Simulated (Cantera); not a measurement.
Input (Python, Cantera) and output of one run.

```python
import numpy as np
import cantera as ct

gas_names = """
    C CCL CCL2 CCL3 CCL4 CH CHCL CHCL3 CH2 CH2CL2 CH3 CH3CL CH4 C2 C2CL2 C2CL4 C2CL6 C2H C2HCL
    C2H2,acetylene C2H2,vinylidene C2H3,vinyl C2H4 C2H5 C2H6 C3 C3H3,propargyl C3H4,allene C3H4,propyne
    C3H4,cyclo- C3H5,allyl C3H6,propylene C3H6,cyclo- C3H7,n-propyl C3H7,i-propyl C3H8 C4 C4H2
    C4H4,1,3-cyclo- C4H6,butadiene C4H6,2-butyne C4H6,cyclo- C4H8,1-butene C4H8,cis2-buten
    C4H8,tr2-butene C4H8,isobutene C4H8,cyclo- C4H9,n-butyl C4H9,i-butyl C4H9,s-butyl C4H9,t-butyl
    C4H10,isobutane C4H10,n-butane C5 C5H6,1,3cyclo- C5H8,cyclo- C5H10,1-pentene C5H10,cyclo-
    C5H11,pentyl C5H11,t-pentyl C5H12,n-pentane C5H12,i-pentane CH3C(CH3)2CH3 C6H2 C6H5,phenyl C6H6
    C6H10,cyclo- C6H12,1-hexene C6H12,cyclo- C6H13,n-hexyl C7H7,benzyl C7H8 C7H14,1-heptene
    C7H15,n-heptyl C7H16,n-heptane C8H8,styrene C8H10,ethylbenz C8H16,1-octene C8H17,n-octyl
    C8H18,isooctane C8H18,n-octane C9H19,n-nonyl C10H8,naphthale C10H21,n-decyl C12H9,o-bipheny
    C12H10,bipheny CL CL2 H HCL H2 Si SiC SiC2 SiC4H12 SiCL SiCL2 SiCL3 SiCL4 SiH SiHCL3 SiH2 SiH2CL2
    SiH3 SiH3CL SiH4 Si2 Si2C Si3
""".split()
cond_names = """
    C(gr) C6H6(L) C7H8(L) C8H18(L),n-octa Si(cr) Si(L) SiC(b)
""".split()


def load(file, names, dense=False):
    # The tables refer to 1 bar. Condensed volumes are neglected.
    table = {s.name: s for s in ct.Species.list_from_file(file)}
    out = []
    for n in names:
        d = dict(table[n].input_data)
        d["thermo"] = dict(d["thermo"], **{"reference-pressure": 1e5})
        if dense:
            d["equation-of-state"] = {"model": "constant-volume", "density": "1e6 g/cm^3"}
        out.append(ct.Species.from_dict(d))
    return out


gas = ct.Solution(thermo="ideal-gas", species=load("nasa_gas.yaml", gas_names))
cond = {s.name: ct.Solution(thermo="fixed-stoichiometry", species=[s], name=s.name)
        for s in load("nasa_condensed.yaml", cond_names, dense=True)}
atoms = {
    'CH3Cl': {'C': 1, 'H': 3, 'CL': 1},
    'H2': {'H': 2},
    'Si': {'Si': 1},
}
top_T = {'C(gr)': 4500, 'SiC(b)': 3050}  # K; cautious upper limits of use, not melting points


def equilibrate(T, P, feed):
    n = {}
    for name, mol in feed.items():
        for a, k in atoms[name].items():
            n[a] = n.get(a, 0.0) + k * mol
    gas.TPX = T, P, n
    mass = sum(n.values()) * gas.mean_molecular_weight
    gas.equilibrate("TP")
    valid = [c for c in cond.values() if c.min_temp <= T <= top_T.get(c.name, c.max_temp)]
    mix = ct.Mixture([(gas, mass / gas.mean_molecular_weight)] + [(c, 0.0) for c in valid])
    mix.T, mix.P = T, P
    mix.equilibrate("TP", solver="vcs", rtol=1e-11, max_steps=5000)
    return mix


results = []
feed = {'CH3Cl': 1, 'H2': 1.9, 'Si': 0.019}  # mol
P = 12  # Pa
for T in [1425, 1450, 1475, 1500, 1525, 1550, 1575, 1600]:
    mix = equilibrate(T, P, feed)
    results.append((T, P, feed, dict(zip(mix.species_names, mix.species_moles))))

top = {s: max(r[3][s] / sum(r[3][g] for g in gas_names) for r in results) for s in gas_names}
cols = sorted((s for s in top if top[s] > 1e-06), key=lambda s: -top[s])[:9]
seen = [c for c in cond_names if any(r[3].get(c, 0) > 1e-12 for r in results)]
print("log10 of partial pressures in bar; condensed amounts in mol")
print(f"{'T/K':>10s}" + "".join(f"{s[:9]:>10s}" for s in cols + seen))
for T, P, feed, n in results:
    ng = sum(n[g] for g in gas_names)
    print(f"{T:10.4g}" + "".join(f"{np.log10(max(n[s] / ng * P / 1e5, 1e-99)):10.3f}" for s in cols)
          + "".join(f"{n.get(c, 0):10.4g}" for c in seen))
```

Output:

```
log10 of partial pressures in bar; condensed amounts in mol
       T/K        H2       HCL         H     SiCL2        CL C2H2,acet     SiCL3      SiCL        Si     C(gr)    SiC(b)
      1425    -4.049    -4.517    -7.191    -6.777    -7.746    -9.502    -8.652   -10.402   -11.064    0.9865   0.01349
      1450    -4.049    -4.518    -7.049    -6.723    -7.607    -9.361    -8.675   -10.176   -10.737    0.9872   0.01277
      1475    -4.049    -4.519    -6.912    -6.671    -7.473    -9.225    -8.698    -9.958   -10.421     0.988   0.01199
      1500    -4.049    -4.520    -6.779    -6.621    -7.343    -9.094    -8.720    -9.747   -10.115    0.9888   0.01115
      1525    -4.049    -4.521    -6.651    -6.574    -7.218    -8.967    -8.742    -9.544    -9.820    0.9897   0.01024
      1550    -4.049    -4.522    -6.526    -6.528    -7.097    -8.844    -8.764    -9.347    -9.534    0.9906  0.009264
      1575    -4.049    -4.524    -6.406    -6.484    -6.980    -8.725    -8.786    -9.157    -9.257    0.9917  0.008219
      1600    -4.050    -4.525    -6.290    -6.442    -6.867    -8.610    -8.808    -8.974    -8.989    0.9927  0.007101
```

Equilibrium computed with Cantera from the NASA thermochemical tables; the gas is ideal and each condensed phase is pure. The tables' values for SiCl3 are old estimates; treat these amounts as uncertain.
